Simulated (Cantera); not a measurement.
A Cantera script and what it prints.

```python
import numpy as np
import cantera as ct

gas_names = [...]  # 151 gases of nasa_gas.yaml made of C, H, N, O, Si
cond_names = """
    C(gr) C6H6(L) C7H8(L) C8H18(L),n-octa H2O(s) H2O(L) Si(cr) Si(L) SiC(b) SiO2(Lqz) SiO2(hqz) SiO2(L)
    Si2N2O(s) Si3N4(a)
""".split()


# ... load() reads the species with a 1 bar reference pressure and builds the phases ...
atoms = {
    'HMDSO': {'Si': 2, 'C': 6, 'H': 18, 'O': 1},
    'O2': {'O': 2},
    'N2': {'N': 2},
}
top_T = {'C(gr)': 4500, 'SiC(b)': 3050, 'Si2N2O(s)': 2100, 'Si3N4(a)': 2400}  # K; cautious upper limits of use, not melting points


# ... equilibrate(T, P, feed) seeds the gas with the atoms and calls Mixture.equilibrate('TP', solver="vcs", rtol=1e-11, max_steps=5000) ...
results = []
feed = {'HMDSO': 1, 'O2': 2.3, 'N2': 47}  # mol
for P in [5, 17, 59, 210, 710, 2400, 8400, 29000, 100000]:
    for T in [600, 650, 700, 750, 800, 850, 900, 950, 1000, 1050, 1100, 1150, 1200]:
        mix = equilibrate(T, P, feed)
        results.append((T, P, feed, dict(zip(mix.species_names, mix.species_moles))))

for T, P, feed, n in results:
    print(f"{T:7g} {P:10.4g}  " + (" + ".join(c for c in cond_names if n.get(c, 0) > 1e-12) or "gas only"))
```

Result:

```
    600          5  C(gr) + SiO2(Lqz)
    650          5  C(gr) + SiO2(Lqz)
    700          5  C(gr) + SiO2(Lqz)
    750          5  C(gr) + SiO2(Lqz)
    800          5  C(gr) + SiO2(Lqz)
    850          5  C(gr) + SiO2(hqz)
    900          5  C(gr) + SiO2(hqz)
    950          5  C(gr) + Si2N2O(s)
   1000          5  C(gr) + Si2N2O(s)
   1050          5  C(gr) + Si2N2O(s)
   1100          5  C(gr) + Si2N2O(s)
   1150          5  C(gr) + Si2N2O(s)
   1200          5  C(gr) + Si2N2O(s)
    600         17  C(gr) + SiO2(Lqz)
    650         17  C(gr) + SiO2(Lqz)
    700         17  C(gr) + SiO2(Lqz)
    750         17  C(gr) + SiO2(Lqz)
    800         17  C(gr) + SiO2(Lqz)
    850         17  C(gr) + SiO2(hqz)
    900         17  C(gr) + SiO2(hqz)
    950         17  C(gr) + SiO2(hqz) + Si2N2O(s)
   1000         17  C(gr) + Si2N2O(s)
   1050         17  C(gr) + Si2N2O(s)
   1100         17  C(gr) + Si2N2O(s)
   1150         17  C(gr) + Si2N2O(s)
   1200         17  C(gr) + Si2N2O(s)
    600         59  C(gr) + SiO2(Lqz)
    650         59  C(gr) + SiO2(Lqz)
    700         59  C(gr) + SiO2(Lqz)
    750         59  C(gr) + SiO2(Lqz)
    800         59  C(gr) + SiO2(Lqz)
    850         59  C(gr) + SiO2(hqz)
    900         59  C(gr) + SiO2(hqz)
    950         59  C(gr) + SiO2(hqz)
   1000         59  C(gr) + SiO2(hqz) + Si2N2O(s)
   1050         59  C(gr) + Si2N2O(s)
   1100         59  C(gr) + Si2N2O(s)
   1150         59  C(gr) + Si2N2O(s)
   1200         59  C(gr) + Si2N2O(s)
    600        210  C(gr) + SiO2(Lqz)
    650        210  C(gr) + SiO2(Lqz)
    700        210  C(gr) + SiO2(Lqz)
    750        210  C(gr) + SiO2(Lqz)
    800        210  C(gr) + SiO2(Lqz)
    850        210  C(gr) + SiO2(hqz)
    900        210  C(gr) + SiO2(hqz)
    950        210  C(gr) + SiO2(hqz)
   1000        210  C(gr) + SiO2(hqz)
   1050        210  C(gr) + SiO2(hqz) + Si2N2O(s)
   1100        210  C(gr) + Si2N2O(s)
   1150        210  C(gr) + Si2N2O(s)
   1200        210  C(gr) + Si2N2O(s)
    600        710  C(gr) + SiO2(Lqz)
    650        710  C(gr) + SiO2(Lqz)
    700        710  C(gr) + SiO2(Lqz)
    750        710  C(gr) + SiO2(Lqz)
    800        710  C(gr) + SiO2(Lqz)
    850        710  C(gr) + SiO2(hqz)
    900        710  C(gr) + SiO2(hqz)
    950        710  C(gr) + SiO2(hqz)
   1000        710  C(gr) + SiO2(hqz)
   1050        710  C(gr) + SiO2(hqz)
   1100        710  C(gr) + SiO2(hqz) + Si2N2O(s)
   1150        710  C(gr) + Si2N2O(s)
   1200        710  C(gr) + Si2N2O(s)
    600       2400  C(gr) + SiO2(Lqz)
    650       2400  C(gr) + SiO2(Lqz)
    700       2400  C(gr) + SiO2(Lqz)
    750       2400  C(gr) + SiO2(Lqz)
    800       2400  C(gr) + SiO2(Lqz)
    850       2400  C(gr) + SiO2(hqz)
    900       2400  C(gr) + SiO2(hqz)
    950       2400  C(gr) + SiO2(hqz)
   1000       2400  C(gr) + SiO2(hqz)
   1050       2400  C(gr) + SiO2(hqz)
   1100       2400  C(gr) + SiO2(hqz) + Si2N2O(s)
   1150       2400  C(gr) + SiO2(hqz) + Si2N2O(s)
   1200       2400  C(gr) + Si2N2O(s)
    600       8400  C(gr) + SiO2(Lqz)
    650       8400  C(gr) + SiO2(Lqz)
    700       8400  C(gr) + SiO2(Lqz)
    750       8400  C(gr) + SiO2(Lqz)
    800       8400  C(gr) + SiO2(Lqz)
    850       8400  C(gr) + SiO2(hqz)
    900       8400  C(gr) + SiO2(hqz)
    950       8400  C(gr) + SiO2(hqz)
   1000       8400  C(gr) + SiO2(hqz)
   1050       8400  C(gr) + SiO2(hqz)
   1100       8400  C(gr) + SiO2(hqz)
   1150       8400  C(gr) + SiO2(hqz) + Si2N2O(s)
   1200       8400  C(gr) + SiO2(hqz) + Si2N2O(s)
    600    2.9e+04  C(gr) + SiO2(Lqz)
    650    2.9e+04  C(gr) + SiO2(Lqz)
    700    2.9e+04  C(gr) + SiO2(Lqz)
    750    2.9e+04  C(gr) + SiO2(Lqz)
    800    2.9e+04  C(gr) + SiO2(Lqz)
    850    2.9e+04  C(gr) + SiO2(hqz)
    900    2.9e+04  C(gr) + SiO2(hqz)
    950    2.9e+04  C(gr) + SiO2(hqz)
   1000    2.9e+04  C(gr) + SiO2(hqz)
   1050    2.9e+04  C(gr) + SiO2(hqz)
   1100    2.9e+04  C(gr) + SiO2(hqz)
   1150    2.9e+04  C(gr) + SiO2(hqz)
   1200    2.9e+04  C(gr) + SiO2(hqz) + Si2N2O(s)
    600      1e+05  C(gr) + SiO2(Lqz)
    650      1e+05  C(gr) + SiO2(Lqz)
    700      1e+05  C(gr) + SiO2(Lqz)
    750      1e+05  C(gr) + SiO2(Lqz)
    800      1e+05  C(gr) + SiO2(Lqz)
    850      1e+05  C(gr) + SiO2(hqz)
    900      1e+05  C(gr) + SiO2(hqz)
    950      1e+05  C(gr) + SiO2(hqz)
   1000      1e+05  C(gr) + SiO2(hqz)
   1050      1e+05  C(gr) + SiO2(hqz)
   1100      1e+05  C(gr) + SiO2(hqz)
   1150      1e+05  C(gr) + SiO2(hqz)
   1200      1e+05  C(gr) + SiO2(hqz)
```

Cantera equilibrium calculation (NASA polynomials, part measured and part estimated; ideal gas, pure solids and liquids). The feed counts by its element totals alone. N2 is the only nitrogen source here; it is nearly inert below about 1500 K, so the nitride shown seldom forms there in practice. Mutual solubility and eutectic melting of coexisting phases are not modelled. The tables hold silica as quartz up to 1696 K and as liquid above; real silica turns to tridymite and cristobalite and melts near 1996 K.
